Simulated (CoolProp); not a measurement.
A single-stage vapour-compression cycle with the fluid: evaporating at 300.15 K (dew point), condensing at 348.15 K (bubble point), superheat 5 K, subcooling 2 K, compressor efficiency 0.8, no pressure losses. The same conditions are run with several fluids, on thermodynamics alone (safety and materials aside).

Computed with CoolProp (reference Helmholtz-energy equation of state of each fluid (cyclopentane: Gedanitz 2015; fluoroethane (R161): Wu 2012; R1234ze(Z): Akasaka 2019; the fluoroketone C6F12O (FK-5-1-12): McLinden 2015; dimethyl ether: Wu 2011; R245fa: Akasaka 2015)).

```csv
fluid,cooling COP,pressure ratio,discharge temperature (K),refrigerating effect (kJ/kg),volumetric capacity (kJ/m³)
cyclopentane,4.36,4.81,363.0,322,415
fluoroethane (R161),3.61,3.04,373.3,228,5030
R1234ze(Z),4.04,4.00,358.0,147,1350
the fluoroketone C6F12O (FK-5-1-12),3.18,5.24,348.1,46.9,266
dimethyl ether,3.91,3.22,368.3,286,3660
R245fa,3.94,4.35,351.0,131,1170
```

The compression ends wet for: the fluoroketone C6F12O (FK-5-1-12).
